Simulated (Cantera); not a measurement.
# Reactions in the system Cr-H-N-O

Cantera with NASA thermochemical tables; ideal gases at 1 bar, condensed phases pure. Values are per mole of reaction as written; species without (g) are pure solids or liquids, kept so even where they would boil at 1 bar.

O3(g) + 2 NH3(g) + 2 Cr = 3 H2O(g) + 2 CrN

```csv
T (K),ΔH° (kJ),ΔS° (J/K),ΔG° (kJ),log10 K
300,-1009.9,-30.6,-1000.7,174.24
623,-1001.9,-10.9,-995.1,83.43
823,-1000.4,-8.8,-993.1,63.03
1023,-1000.3,-8.6,-991.4,50.62
1223,-1001.2,-9.5,-989.6,42.27
1423,-1003.4,-11.1,-987.6,36.25
1623,-1007.2,-13.6,-985.1,31.70
```
